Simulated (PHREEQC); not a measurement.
Consider water at 20 °C with 0.0018 mol Ca(HCO3)2, 0.13 mol ZnSO4 and 0.06 mol Mg(NO3)2 per kg of water. Closed to the air; pH follows from the charge balance.

Computed with PHREEQC (ion-association model, wateq4f.dat).

Task: Give the saturation index SI = log(IAP/K) of Zn(OH)2-e (Zn(OH)2), Zn(OH)2-a (Zn(OH)2), ZnCO3:H2O (ZnCO3:H2O), before anything precipitates. Which could form?

Result: Zn(OH)2-e -0.15; Zn(OH)2-a -1.10; ZnCO3:H2O +1.47. Supersaturated: ZnCO3:H2O. (pH 6.53.)
